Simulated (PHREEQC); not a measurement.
Part of a PHREEQC output (ion-association model, wateq4f.dat) (species under 1e-09 mol/kgw left out):

```
Initial solution 1.

-----------------------------Solution composition------------------------------

	Elements           Molality       Moles

	Cl                1.600e-01   1.600e-01
	Cs                1.600e-01   1.600e-01
	Se(6)             2.700e-03   2.700e-03

----------------------------Description of solution----------------------------

                                       pH  =   2.379      Charge balance
                                       pe  =   4.000
                        Activity of water  =   0.994
                 Ionic strength (mol/kgw)  =   1.677e-01
                       Mass of water (kg)  =   1.000e+00
                 Total alkalinity (eq/kg)  =  -5.400e-03
                       Temperature (°C)  =  25.00
                  Electrical balance (eq)  =   1.440e-16
 Percent error, 100*(Cat-|An|)/(Cat+|An|)  =   0.00
                               Iterations  =   9
                                  Total H  = 1.110178e+02
                                  Total O  = 5.551702e+01

----------------------------Distribution of species----------------------------

                                               Log       Log       Log    mole V
   Species          Molality    Activity  Molality  Activity     Gamma  cm³/mol

   H+              5.195e-03   4.180e-03    -2.284    -2.379    -0.094      0.00
   H2O             5.551e+01   9.944e-01     1.744    -0.002     0.000     18.07
Cl            1.600e-01
   Cl-             1.600e-01   1.160e-01    -0.796    -0.935    -0.139     (0)
Cs            1.600e-01
   Cs+             1.600e-01   1.207e-01    -0.796    -0.918    -0.123     (0)
Se(6)         2.700e-03
   SeO4-2          2.495e-03   8.074e-04    -2.603    -3.093    -0.490     (0)
   HSeO4-          2.045e-04   1.543e-04    -3.689    -3.812    -0.123     (0)

------------------------------Saturation indices-------------------------------

  Phase               SI** log IAP   log K(298 K,   1 atm)

  H2(g)           -12.76    -15.91   -3.15  H2
  H2O(g)           -1.51     -0.00    1.51  H2O
  O2(g)           -57.68    -60.57   -2.89  O2

**For a gas, SI = log10(fugacity). Fugacity = pressure * phi / 1 atm.
  For ideal gases, phi = 1.
```

**Question.** What share of the Se does its main species hold, and what mean charge does dissolved Se carry?

**Answer.** SeO4-2 holds 92 % of the Se; over all its species the charge per Se is -1.92.

Precipitation was switched off in this run. Complexes and solids missing from the database can't appear. Rows of some solids may be left out of the saturation table. The pe isn't typed and stays at its default of 4, so the indices of metals, sulfur and redox gases mean little.
